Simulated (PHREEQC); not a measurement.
TMAH is added in steps, without added water, to 1 kg of water holding 0.072 mol HF, 0.00011 mol NaF and 6e-07 mol H4SiO4, at 25 °C. Oxygen alone is held at its pressure in air (log pO2 = -0.68). CO2 from the air is kept out. The run lets SiO2(a) precipitate or redissolve, and no other solid.

Base run: PHREEQC, ion-association model, wateq4f.dat. Each further column changes one thing. The table gives pH.

| TMAH added (mol) | base | HF from 0.072 to 0.0144 mol/kgw | HF left out | NaF from 0.00011 to 1.1e-05 mol/kgw | no solid may form |
|---|---|---|---|---|---|
| 0 | 2.20 | 2.57 | 7.03 | 2.19 | 2.20 |
| 0.0095 | 2.51 | 3.49 | 11.93 | 2.50 | 2.51 |
| 0.019 | 2.77 | 11.60 | 12.22 | 2.77 | 2.77 |
| 0.0285 | 3.00 | 12.08 | 12.38 | 3.00 | 3.00 |
| 0.038 | 3.22 | 12.29 | 12.50 | 3.22 | 3.22 |
| 0.0475 | 3.46 | 12.43 | 12.59 | 3.45 | 3.46 |
| 0.057 | 3.75 | 12.53 | 12.66 | 3.75 | 3.75 |
| 0.0665 | 4.26 | 12.62 | 12.72 | 4.26 | 4.26 |
| 0.076 | 11.50 | 12.68 | 12.77 | 11.50 | 11.50 |

(CH3)4N+ isn't in the database: it is added as a free cation with an ion size of 4 Å. wateq4f.dat counts part of the HF as a dimer, H2F2, which phreeqc.dat doesn't know; its constant is uncertain. SiF6-2 is the database's only silicon fluoride.
